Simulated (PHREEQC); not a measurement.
PHREEQC input (ion-association model, wateq4f.dat):

```
SOLUTION 1
  temp 20
  units mol/kgw
  pH 7 charge
  Cl 0.106
  Cu(2) 0.01
  S(6) 0.041
  Na 0.082
END
```

Output (species under 1e-10 mol/kgw left out):

```
Initial solution 1.

-----------------------------Solution composition------------------------------

	Elements           Molality       Moles

	Cl                1.060e-01   1.060e-01
	Cu(2)             1.000e-02   1.000e-02
	Na                8.200e-02   8.200e-02
	S(6)              4.100e-02   4.100e-02

----------------------------Description of solution----------------------------

                                       pH  =   1.303      Charge balance
                                       pe  =   4.000
                        Activity of water  =   0.995
                 Ionic strength (mol/kgw)  =   1.786e-01
                       Mass of water (kg)  =   1.000e+00
                 Total alkalinity (eq/kg)  =  -8.600e-02
                       Temperature (°C)  =  20.00
                  Electrical balance (eq)  =   4.215e-15
 Percent error, 100*(Cat-|An|)/(Cat+|An|)  =   0.00
                               Iterations  =   8
                                  Total H  = 1.110984e+02
                                  Total O  = 5.567022e+01

----------------------------Distribution of species----------------------------

                                               Log       Log       Log    mole V
   Species          Molality    Activity  Molality  Activity     Gamma  cm³/mol

   H+              6.189e-02   4.972e-02    -1.208    -1.303    -0.095      0.00
   H2O             5.551e+01   9.950e-01     1.744    -0.002     0.000     18.05
Cl            1.060e-01
   Cl-             1.054e-01   7.614e-02    -0.977    -1.118    -0.141     (0)
   CuCl+           5.579e-04   4.064e-04    -3.253    -3.391    -0.138     (0)
   CuCl2           1.510e-05   1.573e-05    -4.821    -4.803     0.018     (0)
   CuCl3-          5.330e-09   3.884e-09    -8.273    -8.411    -0.138     (0)
Cu(2)         1.000e-02
   Cu+2            7.455e-03   2.544e-03    -2.128    -2.594    -0.467     (0)
   CuSO4           1.972e-03   2.055e-03    -2.705    -2.687     0.018     (0)
   CuCl+           5.579e-04   4.064e-04    -3.253    -3.391    -0.138     (0)
   CuCl2           1.510e-05   1.573e-05    -4.821    -4.803     0.018     (0)
   CuCl3-          5.330e-09   3.884e-09    -8.273    -8.411    -0.138     (0)
   CuOH+           6.988e-10   5.091e-10    -9.156    -9.293    -0.138     (0)
Na            8.200e-02
   Na+             8.041e-02   6.042e-02    -1.095    -1.219    -0.124     (0)
   NaSO4-          1.592e-03   1.201e-03    -2.798    -2.920    -0.122     (0)
S(6)          4.100e-02
   HSO4-           2.411e-02   1.780e-02    -1.618    -1.750    -0.132     (0)
   SO4-2           1.333e-02   4.098e-03    -1.875    -2.387    -0.512     (0)
   CuSO4           1.972e-03   2.055e-03    -2.705    -2.687     0.018     (0)
   NaSO4-          1.592e-03   1.201e-03    -2.798    -2.920    -0.122     (0)

------------------------------Saturation indices-------------------------------

  Phase               SI** log IAP   log K(293 K,   1 atm)

  Antlerite       -13.26     -4.97    8.29  Cu3(OH)4SO4
  Atacamite        -9.98     -2.40    7.57  Cu2(OH)3Cl
  Brochantite     -20.30     -4.96   15.34  Cu4(OH)6SO4
  Chalcanthite     -2.33     -4.99   -2.66  CuSO4:5H2O
  Cu(OH)2          -8.82      0.01    8.83  Cu(OH)2
  CuOCuSO4        -16.95     -4.97   11.97  CuO:CuSO4
  CuSO4            -8.22     -4.98    3.24  CuSO4
  H2(g)           -10.61    -13.73   -3.13  H2
  H2O(g)           -1.64     -0.00    1.64  H2O
  Halite           -3.91     -2.34    1.57  NaCl
  Langite         -22.25     -4.96   17.29  Cu4(OH)6SO4:H2O
  Melanothallite   -8.72     -4.83    3.88  CuCl2
  Mirabilite       -3.50     -4.85   -1.35  Na2SO4:10H2O
  O2(g)           -63.70    -66.56   -2.85  O2
  Tenorite         -7.80      0.01    7.81  CuO
  Thenardite       -4.65     -4.83   -0.17  Na2SO4

**For a gas, SI = log10(fugacity). Fugacity = pressure * phi / 1 atm.
  For ideal gases, phi = 1.
```

This is a speciation only: nothing precipitates in the calculation. Rows of some solids may be left out of the saturation table. The pe isn't typed and stays at its default of 4, so the indices of metals, sulfur and redox gases mean little.
